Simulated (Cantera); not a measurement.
Cantera with NASA thermochemical tables; ideal gases at 1 bar, condensed phases pure. Values are per mole of reaction as written; species without (g) are pure solids or liquids, kept so even where they would boil at 1 bar.

2 HgO + N(g) ⇌ 2 Hg + NO₂(g)

```csv
T (K),ΔH° (kJ),ΔS° (J/K),ΔG° (kJ),log10 K
673,-266.1,79.1,-319.4,24.79
698,-266.9,78.0,-321.3,24.05
723,-267.6,77.0,-323.3,23.35
748,[?],[?],[?],[?]
773,-269.1,75.0,-327.1,22.10
798,[?],[?],[?],[?]
```

Q: Complete the blanks.

A: 
- 748, ΔH° (kJ): -268.4
- 748, ΔS° (J/K): 75.9
- 748, ΔG° (kJ): -325.2
- 748, log10 K: 22.71
- 798, ΔH° (kJ): -269.9
- 798, ΔS° (J/K): 74.0
- 798, ΔG° (kJ): -328.9
- 798, log10 K: 21.53
